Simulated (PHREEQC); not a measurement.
Part of a PHREEQC output (ion-association model, phreeqc.dat) (species under 1e-09 mol/kgw left out):

```
Initial solution 1.

-----------------------------Solution composition------------------------------

	Elements           Molality       Moles

	Cl                2.600e-02   2.600e-02
	Cu(2)             1.800e-02   1.800e-02
	Na                2.800e-02   2.800e-02
	S(6)              3.200e-02   3.200e-02

----------------------------Description of solution----------------------------

                                       pH  =   1.874      Charge balance
                                       pe  =   4.000
    Specific Conductance (µS/cm,  25°C)  = 10606
                        Density (g/cm³)  =   1.00198
                               Volume (L)  =   1.00383
                        Activity of water  =   0.998
                 Ionic strength (mol/kgw)  =   9.513e-02
                       Mass of water (kg)  =   1.000e+00
                 Total alkalinity (eq/kg)  =  -2.600e-02
                       Temperature (°C)  =  25.00
                  Electrical balance (eq)  =  -2.082e-17
 Percent error, 100*(Cat-|An|)/(Cat+|An|)  =  -0.00
                               Iterations  =   9
                                  Total H  = 1.110384e+02
                                  Total O  = 5.563422e+01

----------------------------Distribution of species----------------------------

                                               Log       Log       Log    mole V
   Species          Molality    Activity  Molality  Activity     Gamma  cm³/mol

   H+              1.617e-02   1.338e-02    -1.791    -1.874    -0.082      0.00
   H2O             5.551e+01   9.981e-01     1.744    -0.001     0.000     18.07
Cl            2.600e-02
   Cl-             2.566e-02   1.976e-02    -1.591    -1.704    -0.113     18.33
   CuCl+           3.335e-04   2.578e-04    -3.477    -3.589    -0.112      0.94
   CuCl2           2.677e-06   2.736e-06    -5.572    -5.563     0.010     31.02
Cu(2)         1.800e-02
   Cu+2            1.193e-02   4.845e-03    -1.923    -2.315    -0.391    -25.97
   CuSO4           5.733e-03   5.860e-03    -2.242    -2.232     0.010     13.09
   CuCl+           3.335e-04   2.578e-04    -3.477    -3.589    -0.112      0.94
   CuCl2           2.677e-06   2.736e-06    -5.572    -5.563     0.010     31.02
   CuOH+           4.677e-09   3.614e-09    -8.330    -8.442    -0.112     (0)
Na            2.800e-02
   Na+             2.720e-02   2.143e-02    -1.565    -1.669    -0.103     -1.10
   NaSO4-          8.041e-04   6.362e-04    -3.095    -3.196    -0.102     16.24
S(6)          3.200e-02
   SO4-2           1.563e-02   5.924e-03    -1.806    -2.227    -0.421     15.56
   HSO4-           9.829e-03   7.706e-03    -2.007    -2.113    -0.106     40.53
   CuSO4           5.733e-03   5.860e-03    -2.242    -2.232     0.010     13.09
   NaSO4-          8.041e-04   6.362e-04    -3.095    -3.196    -0.102     16.24

------------------------------Saturation indices-------------------------------

  Phase               SI** log IAP   log K(298 K,   1 atm)

  H2(g)           -11.80    -14.90   -3.10  H2
  H2O(g)           -1.50     -0.00    1.50  H2O
  Halite           -4.94     -3.37    1.57  NaCl
  O2(g)           -59.70    -62.59   -2.89  O2

**For a gas, SI = log10(fugacity). Fugacity = pressure * phi / 1 atm.
  For ideal gases, phi = 1.
```

Question: What share of the Na does its main species hold, and what mean charge does dissolved Na carry?

Answer: Na+ holds 97 % of the Na; over all its species the charge per Na is 0.94.

Precipitation was switched off in this run. Rows of some solids may be left out of the saturation table. The pe isn't typed and stays at its default of 4, so the indices of metals, sulfur and redox gases mean little.
